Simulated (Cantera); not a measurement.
Charge: 1 mol Cu2O, 1.8 mol CO, 0.47 mol N2, at 2248.15 K and 100 Torr.

Cantera equilibrium calculation (NASA polynomials, part measured and part estimated; ideal gas, pure solids and liquids). Candidate condensed phases: C, Cu, CuO, Cu2O; 27 gas species. Kinetics and transport are ignored.

Base state: CO2 0.327, CO 0.266, Cu 0.249, N2 0.155, Cu2 0.00216, O2 0.000787, NO 0.000381, O 0.000280 (mole fractions); condensed: Cu(l).

Task: What changes in the equilibrium state with this change: 0.016 mol H2 added?

Result: 
```
species       before     after
----------  --------  --------
CO2            0.327     0.320
CO             0.266     0.268
Cu             0.249     0.249
H2O                0   0.00410
N2             0.155     0.153
H2                 0  0.000632
H                  0  0.000506
OH                 0  0.000492
O2          0.000787  0.000740
NO          0.000381  0.000368
Cu(l), mol      1.23      1.22
```
Further candidate phases: C6H6, C7H8, C8H18, Cu(OH)2, H2O.

Task: What changes in the equilibrium state with this change: 0.0071 mol CH4 added?

Result: 
```tsv
species	before	after
CO2	0.327	0.317
CO	0.266	0.272
Cu	0.249	0.249
H2O	0	0.00360
N2	0.155	0.153
H2	0	0.000566
H	0	0.000479
Cu(l), mol	1.23	1.22
```
Further candidate phases: C6H6, C7H8, C8H18, Cu(OH)2, H2O.
